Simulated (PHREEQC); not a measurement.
PHREEQC input (ion-association model, phreeqc.dat):

```
SOLUTION 1
  temp 25
  units mmol/kgw
  pH 7 charge
END
USE solution 1
INCREMENTAL_REACTIONS true
KINETICS 1
  Quartz
    -formula SiO2
    -m0 0.86
    -parms 99 1
  -steps 250000 250000 250000 250000 250000 250000 250000 250000 250000 250000 250000 250000 250000 250000 250000 250000
  -cvode true
EQUILIBRIUM_PHASES 1
  CO2(g) -0.5 10
  O2(g) -0.68 10
SELECTED_OUTPUT 1
  -reset false
  -pH true
  -pe true
  -ionic_strength true
  -water true
  -kinetic_reactants Quartz
  -totals C Si C(-4) C(4)
  -molalities H+ H4SiO4 CO3-2 OH- O2 HCO3- CO2 (CO2)2 H3SiO4- H2SiO4-2
  -saturation_indices Quartz SiO2(a)
PRINT
  -reset false
END
```

Selected output (columns that matter, 12 of 16 rows; time (s) added in front):

```
time (s)	Si	m_H4SiO4	si_Quartz	si_SiO2(a)	k_Quartz	dk_Quartz
250000	4.3125e-07	4.3125e-07	-2.3847	-3.6533	0.86	-4.3125e-07
500000	8.6072e-07	8.6072e-07	-2.0846	-3.3532	0.86	-4.2947e-07
1e+06	1.7143e-06	1.7143e-06	-1.7853	-3.0539	0.86	-4.2593e-07
1.25e+06	2.1385e-06	2.1385e-06	-1.6893	-2.9579	0.86	-4.2417e-07
1.5e+06	2.5609e-06	2.5609e-06	-1.611	-2.8796	0.86	-4.2242e-07
2e+06	3.4006e-06	3.4006e-06	-1.4879	-2.7565	0.86	-4.1894e-07
2.25e+06	3.8178e-06	3.8178e-06	-1.4376	-2.7062	0.86	-4.1721e-07
2.75e+06	4.647e-06	4.647e-06	-1.3522	-2.6209	0.86	-4.1377e-07
3e+06	5.0591e-06	5.0591e-06	-1.3153	-2.584	0.85999	-4.1206e-07
3.25e+06	5.4695e-06	5.4695e-06	-1.2815	-2.5501	0.85999	-4.1036e-07
3.75e+06	6.2851e-06	6.2851e-06	-1.2211	-2.4897	0.85999	-4.0698e-07
4e+06	6.6904e-06	6.6904e-06	-1.194	-2.4626	0.85999	-4.053e-07
```
